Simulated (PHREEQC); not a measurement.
Spent oxide etchant (model solution)

Make-up at 65 °C: 0.02 mol/kgw HF, 0.07 mol/kgw H2SiF6 and 0.0058 mol/kgw H3BO3. Closed to the air; pH follows from the charge balance.

Computed with PHREEQC (ion-association model, phreeqc.dat).

### Question
Give the saturation index SI = log(IAP/K) of Quartz (SiO2), SiO2(a) (SiO2), Chalcedony (SiO2), before anything precipitates. Which could form?

### Answer
Quartz +1.19; SiO2(a) +0.15; Chalcedony +0.87. Supersaturated: Quartz, SiO2(a), Chalcedony. (pH 0.97.)

At this temperature some constants are extrapolated from 25 °C, and those without enthalpy data are left unchanged. SiF6-2 is the database's only silicon fluoride. Real BF4- forms and hydrolyses slowly; the run takes it at equilibrium.

A positive SI says that a solid can form, not how fast.
